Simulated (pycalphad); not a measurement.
All values are pycalphad results on the COST 507 light-alloy database (1999) (1 atm), not direct measurements. These are 1990s assessments: newer ones move some temperatures and phases. Kinetics are ignored, which matters at the lower temperatures.

Which phases does Cu-12 at.% Si hold at 289 °C, with what compositions and amounts?

FCC_A1 with 5.6 at.% Si and CU19SI6_ETA with 24.0 at.% Si. The lever rule gives (12 − 5.6)/(24.0 − 5.6) = 0.35 of CU19SI6_ETA and 0.65 of FCC_A1.

Which phases does Cu-70 at.% Si hold at 874 °C, with what compositions and amounts?

LIQUID with 34.3 at.% Si and DIAMOND_A4 with 100 at.% Si. The lever rule gives (70 − 34.3)/(100.0 − 34.3) = 0.54 of DIAMOND_A4 and 0.46 of LIQUID.

Which phases does Cu-55 at.% Si hold at 844 °C, with what compositions and amounts?

LIQUID with 32.6 at.% Si and DIAMOND_A4 with 100 at.% Si. The lever rule gives (55 − 32.6)/(100.0 − 32.6) = 0.33 of DIAMOND_A4 and 0.67 of LIQUID.

Which phases does Cu-77 at.% Si hold at 443 °C, with what compositions and amounts?

CU19SI6_ETA with 24.0 at.% Si and DIAMOND_A4 with 100 at.% Si. The lever rule gives (77 − 24.0)/(100.0 − 24.0) = 0.70 of DIAMOND_A4 and 0.30 of CU19SI6_ETA.

Database names, with the compositions (at.%) that they take in these runs: CU19SI6_ETA: Cu 76 Si 24. FCC_A1 is fcc; DIAMOND_A4 is diamond (Si).
